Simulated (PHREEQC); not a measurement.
PHREEQC input (ion-association model, wateq4f.dat):

```
SOLUTION_MASTER_SPECIES
  An  An-  0  An  62.0  # stands for a non-complexing anion
SOLUTION_SPECIES
  An- = An-
    -log_k 0
    -gamma 3.0 0
PHASES
  Fix_H+
    H+ = H+
    -log_k 0
SOLUTION 1
  temp 25
  units mmol/kgw
  pH 7 charge
  S(6) 0.1612
  Ag 0.32
  Cu(2) 0.0012
  Cl 0.00184
  Ni 0.00092
  Na 100
  An 100
END
SELECTED_OUTPUT 1
  -reset false
  -pH true
  -pe true
  -ionic_strength true
  -water true
  -totals Ag Cl Cu Na Ni S Cu(1) Cu(2) S(-2) S(6)
  -molalities Hfo_wOH Hfo_wOH2+ Hfo_wO- Hfo_sOH Hfo_sOH2+ Hfo_sO- Hfo_sONi+ Hfo_wONi+ Hfo_sOAg Hfo_wOAg
    Hfo_sOCu+ Hfo_wOCu+ Hfo_wSO4- Hfo_wOHSO4-2
  -saturation_indices Tenorite Brochantite Antlerite Atacamite Ni(OH)2 Ni4(OH)6SO4 Cerargyrite Ag2O Ag2SO4 Halite
    Mirabilite Chalcanthite Morenosite
USER_PUNCH 1
  -headings sigma psi
  10 PUNCH EDL("sigma", "Hfo"), EDL("psi", "Hfo")
PRINT
  -reset false
USE solution 1
SURFACE 1
  Hfo_wOH 0.000674157 600 0.3
  Hfo_sOH 1.68539e-05
EQUILIBRIUM_PHASES 1
  Fix_H+ -4 HAn 10
    -force_equality true
  O2(g) -0.68 10
END
# ... the last block is repeated for the other 16 points of pH, with NaOH or the acid as the point needs
```

Selected output (columns that matter, 16 of 17 rows; pH added in front):

```
pH	mu	Ag	Cu	Na	Ni	S	si_Tenorite	si_Brochantite	si_Antlerite	si_Atacamite	si_Ni(OH)2	si_Ni4(OH)6SO4	si_Cerargyrite	si_Ag2O
4	0.10064	0.00031996	1.1658e-06	0.1	9.1993e-07	2.0453e-05	-5.9533	-21.871	-16.487	-13.99	-9.2692	-39.069	0.1655	-11.788
4.38	0.10056	0.0003198	1.0364e-06	0.1	9.1963e-07	2.5749e-05	-5.2444	-19.695	-15.019	-12.952	-8.5092	-36.688	0.1653	-11.028
4.75	0.10052	0.00031924	6.8115e-07	0.1	9.1825e-07	3.5119e-05	-4.6868	-18.069	-13.951	-12.206	-7.7699	-34.336	0.1648	-10.29
5.12	0.10049	0.00031762	2.7841e-07	0.1	9.1259e-07	5.0011e-05	-4.3357	-17.251	-13.484	-11.874	-7.0327	-31.973	0.1631	-9.554
5.5	0.10048	0.00031406	8.8789e-08	0.1	8.938e-07	7.1178e-05	-4.073	-16.806	-13.302	-11.727	-6.282	-29.576	0.1594	-8.8039
5.88	0.10047	0.00030944	3.0579e-08	0.1	8.5162e-07	9.6118e-05	-3.7788	-16.259	-13.049	-11.517	-5.5432	-27.251	0.1546	-8.0569
6.25	0.10046	0.00030569	1.1415e-08	0.1	7.7878e-07	0.00012021	-3.4782	-15.7	-12.79	-11.284	-4.8423	-25.09	0.1505	-7.3276
6.62	0.10046	0.00030258	4.1719e-09	0.1	6.4525e-07	0.00014005	-3.2259	-15.364	-12.707	-11.149	-4.1842	-23.131	0.1472	-6.5966
7.38	0.10042	0.00029007	1.3124e-09	0.1	1.6635e-07	0.00015875	-2.9044	-15.544	-13.208	-11.261	-3.2536	-20.875	0.1333	-5.1134
7.75	0.10042	0.00027382	1.4006e-09	0.10003	4.7821e-08	0.00016056	-2.8036	-15.875	-13.64	-11.424	-3.056	-20.819	0.1141	-4.4235
8.12	0.10044	0.00024415	1.6918e-09	0.10008	1.185e-08	0.00016104	-2.7053	-16.221	-14.084	-11.586	-2.9243	-21.031	0.0751	-3.7832
8.5	0.10045	0.00019764	2.212e-09	0.10016	2.8325e-09	0.00016116	-2.5851	-16.5	-14.483	-11.708	-2.7923	-21.262	0.0009	-3.207
8.88	0.10047	0.00014199	3.148e-09	0.10024	7.4159e-10	0.00016119	-2.4309	-16.643	-14.78	-11.758	-2.6334	-21.387	-0.1208	-2.7346
9.25	0.1005	9.1697e-05	4.8164e-09	0.10033	2.3918e-10	0.0001612	-2.246	-16.643	-14.966	-11.737	-2.4461	-21.378	-0.2901	-2.3752
9.62	0.10054	5.4008e-05	7.8563e-09	0.10043	1.1174e-10	0.0001612	-2.0335	-16.533	-15.068	-11.665	-2.2317	-21.26	-0.5044	-2.0966
10	0.10064	2.9645e-05	1.371e-08	0.10057	1.009e-10	0.0001612	-1.7918	-16.326	-15.103	-11.551	-1.9875	-21.044	-0.7559	-1.8616
```

Along this series the solution becomes supersaturated in solids that the run did not let form, among them Cerargyrite. The database's constant for dissolved Cu(OH)2 is higher than later reviews accept.
